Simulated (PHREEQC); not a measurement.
## Spent oxide etchant

Solution (20 °C): 0.057 mol HF, 0.098 mol H2SiF6, 0.00025 mol HBF4 and 0.18 mol HCl per kg of water. Closed to the air; pH follows from the charge balance.

Computed with PHREEQC (ion-association model, wateq4f.dat).

Q: Give the saturation index SI = log(IAP/K) of Quartz (SiO2), SiO2(a) (SiO2), Chalcedony (SiO2), before anything precipitates. Which could form?

A: Quartz -2.38; SiO2(a) -3.68; Chalcedony -2.82. All of them are undersaturated. (pH 0.54.)

SiF6-2 is the database's only silicon fluoride. Real BF4- forms and hydrolyses slowly; the run takes it at equilibrium.
